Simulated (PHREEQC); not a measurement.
PHREEQC input (ion-association model, phreeqc.dat):

```
SOLUTION 1
  temp 92
  units mmol/kgw
  pH 7 charge
  Cl 80.186
  Ca 0.093
  Mg 30
END
```

Output (species under 1e-08 mol/kgw left out):

```
Initial solution 1.

-----------------------------Solution composition------------------------------

	Elements           Molality       Moles

	Ca                9.300e-05   9.300e-05
	Cl                8.019e-02   8.019e-02
	Mg                3.000e-02   3.000e-02

----------------------------Description of solution----------------------------

                                       pH  =   1.796      Charge balance
                                       pe  =   4.000
    Specific Conductance (µS/cm,  92°C)  = 36618
                        Density (g/cm³)  =   0.96679
                               Volume (L)  =   1.03807
                        Activity of water  =   0.998
                 Ionic strength (mol/kgw)  =   1.103e-01
                       Mass of water (kg)  =   1.000e+00
                 Total alkalinity (eq/kg)  =  -2.000e-02
                       Temperature (°C)  =  92.00
                  Electrical balance (eq)  =   1.999e-14
 Percent error, 100*(Cat-|An|)/(Cat+|An|)  =   0.00
                               Iterations  =   9
                                  Total H  = 1.110324e+02
                                  Total O  = 5.550622e+01

----------------------------Distribution of species----------------------------

                                               Log       Log       Log    mole V
   Species          Molality    Activity  Molality  Activity     Gamma  cm³/mol

   H+              2.000e-02   1.601e-02    -1.699    -1.796    -0.097      0.00
   H2O             5.551e+01   9.978e-01     1.744    -0.001     0.000     18.69
Ca            9.300e-05
   Ca+2            9.300e-05   3.074e-05    -4.032    -4.512    -0.481    -18.03
Cl            8.019e-02
   Cl-             8.019e-02   5.855e-02    -1.096    -1.232    -0.137     17.24
Mg            3.000e-02
   Mg+2            3.000e-02   1.041e-02    -1.523    -1.982    -0.460    -23.50

------------------------------Saturation indices-------------------------------

  Phase               SI** log IAP   log K(365 K,   1 atm)

  H2(g)           -11.86    -14.98   -3.11  H2
  H2O(g)           -0.13     -0.00    0.13  H2O
  O2(g)           -41.66    -44.77   -3.11  O2

**For a gas, SI = log10(fugacity). Fugacity = pressure * phi / 1 atm.
  For ideal gases, phi = 1.
```

This is a speciation only: nothing precipitates in the calculation. Complexes and solids missing from the database can't appear. At this temperature some constants are extrapolated from 25 °C, and those without enthalpy data are left unchanged. Rows of some solids may be left out of the saturation table. The pe isn't typed and stays at its default of 4, so the indices of metals, sulfur and redox gases mean little. Solids whose constants lack an enthalpy keep their 25 °C log K in the table.
